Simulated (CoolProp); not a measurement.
The fluid at 320.3 K and 0.201 MPa is throttled through a valve to 0.035 MPa with no heat exchange. The same conditions are run with several fluids, on thermodynamics alone (safety and materials aside).

Model: reference Helmholtz-energy equation of state of each fluid (CHF3 (R23): Penoncello 2003; R143a: Lemmon and Jacobsen 2000; normal hydrogen: Leachman 2009; R1336mzz(E): Akasaka 2023; nitrous oxide: Lemmon 2006), in CoolProp.

```
fluid            temperature change (K)  final density (kg/m³)
---------------  ----------------------  ---------------------
CHF3 (R23)                   (withheld)                  0.927
R143a                        (withheld)             (withheld)
normal hydrogen              (withheld)                 0.0265
R1336mzz(E)                        -3.5             (withheld)
nitrous oxide                      -1.5             (withheld)
```

Problem. Complete the blanks.

Solution. 
- CHF3 (R23), temperature change (K): -1.7
- R143a, temperature change (K): -2.5
- R143a, final density (kg/m³): 1.12
- normal hydrogen, temperature change (K): +0.1
- R1336mzz(E), final density (kg/m³): 2.20
- nitrous oxide, final density (kg/m³): 0.582
